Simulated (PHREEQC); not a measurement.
PHREEQC input (ion-association model, phreeqc.dat):

```
SOLUTION 1
  temp 25
  units mol/kgw
  pH 7 charge
  Cl 0.08
  Zn 0.04
  S(6) 0.0033
  Na 0.0024
END
```

Output (species under 1e-12 mol/kgw left out):

```
Initial solution 1.

-----------------------------Solution composition------------------------------

	Elements           Molality       Moles

	Cl                8.000e-02   8.000e-02
	Na                2.400e-03   2.400e-03
	S(6)              3.300e-03   3.300e-03
	Zn                4.000e-02   4.000e-02

----------------------------Description of solution----------------------------

                                       pH  =   2.487      Charge balance
                                       pe  =   4.000
    Specific Conductance (µS/cm,  25°C)  = 8862
                        Density (g/cm³)  =   1.00228
                               Volume (L)  =   1.00354
                        Activity of water  =   0.998
                 Ionic strength (mol/kgw)  =   1.176e-01
                       Mass of water (kg)  =   1.000e+00
                 Total alkalinity (eq/kg)  =  -4.200e-03
                       Temperature (°C)  =  25.00
                  Electrical balance (eq)  =   9.202e-14
 Percent error, 100*(Cat-|An|)/(Cat+|An|)  =   0.00
                               Iterations  =   8
                                  Total H  = 1.110166e+02
                                  Total O  = 5.551942e+01

----------------------------Distribution of species----------------------------

                                               Log       Log       Log    mole V
   Species          Molality    Activity  Molality  Activity     Gamma  cm³/mol

   H+              3.983e-03   3.261e-03    -2.400    -2.487    -0.087      0.00
   OH-             4.135e-12   3.097e-12   -11.384   -11.509    -0.125     -3.69
   H2O             5.551e+01   9.979e-01     1.744    -0.001     0.000     18.07
Cl            8.000e-02
   Cl-             7.710e-02   5.820e-02    -1.113    -1.235    -0.122     18.36
   ZnCl+           2.633e-03   1.995e-03    -2.580    -2.700    -0.121    -14.12
   ZnCl2           1.183e-04   1.215e-04    -3.927    -3.915     0.012    102.03
   ZnCl3-          1.048e-05   7.937e-06    -4.980    -5.100    -0.121     16.37
   ZnCl4-2         6.487e-07   2.315e-07    -6.188    -6.635    -0.447    146.72
   ZnOHCl          7.308e-09   7.509e-09    -8.136    -8.124     0.012     (0)
Na            2.400e-03
   Na+             2.394e-03   1.857e-03    -2.621    -2.731    -0.110     -1.06
   NaSO4-          6.331e-06   4.929e-06    -5.199    -5.307    -0.109     16.56
S(6)          3.300e-03
   ZnSO4           1.538e-03   1.580e-03    -2.813    -2.801     0.012     21.71
   SO4-2           1.500e-03   5.295e-04    -2.824    -3.276    -0.452     15.69
   HSO4-           2.174e-04   1.679e-04    -3.663    -3.775    -0.112     40.56
   Zn(SO4)2-2      1.912e-05   6.802e-06    -4.718    -5.167    -0.449    -11.09
   NaSO4-          6.331e-06   4.929e-06    -5.199    -5.307    -0.109     16.56
Zn            4.000e-02
   Zn+2            3.568e-02   1.273e-02    -1.448    -1.895    -0.447    -24.64
   ZnCl+           2.633e-03   1.995e-03    -2.580    -2.700    -0.121    -14.12
   ZnSO4           1.538e-03   1.580e-03    -2.813    -2.801     0.012     21.71
   ZnCl2           1.183e-04   1.215e-04    -3.927    -3.915     0.012    102.03
   Zn(SO4)2-2      1.912e-05   6.802e-06    -4.718    -5.167    -0.449    -11.09
   ZnCl3-          1.048e-05   7.937e-06    -4.980    -5.100    -0.121     16.37
   ZnCl4-2         6.487e-07   2.315e-07    -6.188    -6.635    -0.447    146.72
   ZnOHCl          7.308e-09   7.509e-09    -8.136    -8.124     0.012     (0)
   ZnOH+           5.532e-09   4.272e-09    -8.257    -8.369    -0.112     (0)

------------------------------Saturation indices-------------------------------

  Phase               SI** log IAP   log K(298 K,   1 atm)

  H2(g)           -13.02    -16.12   -3.10  H2
  H2O(g)           -1.50     -0.00    1.50  H2O
  Halite           -5.54     -3.97    1.57  NaCl
  O2(g)           -57.24    -60.14   -2.89  O2
  Zn(OH)2(e)       -8.42      3.08   11.50  Zn(OH)2

**For a gas, SI = log10(fugacity). Fugacity = pressure * phi / 1 atm.
  For ideal gases, phi = 1.
```

No solid was allowed to form. Rows of some solids may be left out of the saturation table. The pe isn't typed and stays at its default of 4, so the indices of metals, sulfur and redox gases mean little.
